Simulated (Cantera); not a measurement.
Cantera run:

```python
import numpy as np
import cantera as ct

gas_names = [...]  # 123 gases of nasa_gas.yaml made of C, H, O, Si
cond_names = """
    C(gr) C6H6(L) C7H8(L) C8H18(L),n-octa H2O(s) H2O(L) Si(cr) Si(L) SiC(b) SiO2(Lqz) SiO2(hqz) SiO2(L)
""".split()


# ... load() reads the species with a 1 bar reference pressure and builds the phases ...
atoms = {
    'Si': {'Si': 1},
    'CO2': {'C': 1, 'O': 2},
    'H2': {'H': 2},
}
top_T = {'C(gr)': 4500, 'SiC(b)': 3050}  # K; cautious upper limits of use, not melting points


# ... equilibrate(T, P, feed) seeds the gas with the atoms and calls Mixture.equilibrate('TP', solver="vcs", rtol=1e-11, max_steps=5000) ...
results = []
P = 590000  # Pa
for T in [975, 1075, 1175, 1275, 1375, 1475, 1575, 1675, 1775, 1875, 1975, 2075, 2175]:
    for m in [7, 11, 18, 29, 47, 77, 120, 200, 320, 520]:
        feed = {'Si': 1, 'CO2': 1.7, 'H2': m}  # mol
        mix = equilibrate(T, P, feed)
        results.append((T, P, feed, dict(zip(mix.species_names, mix.species_moles))))

for T, P, feed, n in results:
    print(f"{T:7g} {feed['H2']:10.4g}  " + (" + ".join(c for c in cond_names if n.get(c, 0) > 1e-12) or "gas only"))
```

Result:

```
    975          7  SiO2(hqz)
    975         11  SiO2(hqz)
    975         18  SiO2(hqz)
    975         29  SiO2(hqz)
    975         47  SiO2(hqz)
    975         77  SiO2(hqz)
    975        120  SiO2(hqz)
    975        200  SiO2(hqz)
    975        320  SiO2(hqz)
    975        520  SiO2(hqz)
   1075          7  SiO2(hqz)
   1075         11  SiO2(hqz)
   1075         18  SiO2(hqz)
   1075         29  SiO2(hqz)
   1075         47  SiO2(hqz)
   1075         77  SiO2(hqz)
   1075        120  SiO2(hqz)
   1075        200  SiO2(hqz)
   1075        320  SiO2(hqz)
   1075        520  SiO2(hqz)
   1175          7  C(gr) + SiO2(hqz)
   1175         11  SiO2(hqz)
   1175         18  SiO2(hqz)
   1175         29  SiO2(hqz)
   1175         47  SiO2(hqz)
   1175         77  SiO2(hqz)
   1175        120  SiO2(hqz)
   1175        200  SiO2(hqz)
   1175        320  SiO2(hqz)
   1175        520  SiO2(hqz)
   1275          7  C(gr) + SiO2(hqz)
   1275         11  SiO2(hqz)
   1275         18  SiO2(hqz)
   1275         29  SiO2(hqz)
   1275         47  SiO2(hqz)
   1275         77  SiO2(hqz)
   1275        120  SiO2(hqz)
   1275        200  SiO2(hqz)
   1275        320  SiO2(hqz)
   1275        520  SiO2(hqz)
   1375          7  C(gr) + SiO2(hqz)
   1375         11  C(gr) + SiO2(hqz)
   1375         18  SiO2(hqz)
   1375         29  SiO2(hqz)
   1375         47  SiO2(hqz)
   1375         77  SiO2(hqz)
   1375        120  SiO2(hqz)
   1375        200  SiO2(hqz)
   1375        320  SiO2(hqz)
   1375        520  SiO2(hqz)
   1475          7  C(gr) + SiO2(hqz)
   1475         11  C(gr) + SiO2(hqz)
   1475         18  C(gr) + SiO2(hqz)
   1475         29  SiO2(hqz)
   1475         47  SiO2(hqz)
   1475         77  SiO2(hqz)
   1475        120  SiO2(hqz)
   1475        200  SiO2(hqz)
   1475        320  SiO2(hqz)
   1475        520  SiO2(hqz)
   1575          7  C(gr) + SiO2(hqz)
   1575         11  C(gr) + SiO2(hqz)
   1575         18  C(gr) + SiO2(hqz)
   1575         29  C(gr) + SiO2(hqz)
   1575         47  SiO2(hqz)
   1575         77  SiO2(hqz)
   1575        120  SiO2(hqz)
   1575        200  SiO2(hqz)
   1575        320  SiO2(hqz)
   1575        520  SiO2(hqz)
   1675          7  C(gr) + SiO2(hqz)
   1675         11  C(gr) + SiO2(hqz)
   1675         18  C(gr) + SiO2(hqz)
   1675         29  C(gr) + SiC(b) + SiO2(hqz)
   1675         47  SiC(b) + SiO2(hqz)
   1675         77  SiC(b) + SiO2(hqz)
   1675        120  SiO2(hqz)
   1675        200  SiO2(hqz)
   1675        320  SiO2(hqz)
   1675        520  SiO2(hqz)
   1775          7  C(gr) + SiO2(L)
   1775         11  SiC(b) + SiO2(L)
   1775         18  SiC(b) + SiO2(L)
   1775         29  SiC(b) + SiO2(L)
   1775         47  SiC(b) + SiO2(L)
   1775         77  SiC(b) + SiO2(L)
   1775        120  SiO2(L)
   1775        200  SiO2(L)
   1775        320  SiO2(L)
   1775        520  SiO2(L)
   1875          7  SiC(b) + SiO2(L)
   1875         11  SiC(b) + SiO2(L)
   1875         18  SiC(b) + SiO2(L)
   1875         29  SiC(b) + SiO2(L)
   1875         47  SiO2(L)
   1875         77  SiO2(L)
   1875        120  SiO2(L)
   1875        200  SiO2(L)
   1875        320  SiO2(L)
   1875        520  SiO2(L)
   1975          7  SiC(b) + SiO2(L)
   1975         11  SiC(b) + SiO2(L)
   1975         18  SiO2(L)
   1975         29  SiO2(L)
   1975         47  SiO2(L)
   1975         77  SiO2(L)
   1975        120  SiO2(L)
   1975        200  SiO2(L)
   1975        320  gas only
   1975        520  gas only
   2075          7  SiO2(L)
   2075         11  SiO2(L)
   2075         18  SiO2(L)
   2075         29  SiO2(L)
   2075         47  SiO2(L)
   2075         77  SiO2(L)
   2075        120  SiO2(L)
   2075        200  gas only
   2075        320  gas only
   2075        520  gas only
   2175          7  SiO2(L)
   2175         11  SiO2(L)
   2175         18  SiO2(L)
   2175         29  SiO2(L)
   2175         47  SiO2(L)
   2175         77  gas only
   2175        120  gas only
   2175        200  gas only
   2175        320  gas only
   2175        520  gas only
```

Cantera equilibrium calculation (NASA polynomials, part measured and part estimated; ideal gas, pure solids and liquids). Mutual solubility and eutectic melting of coexisting phases are not modelled. The tables hold silica as quartz up to 1696 K and as liquid above; real silica turns to tridymite and cristobalite and melts near 1996 K.
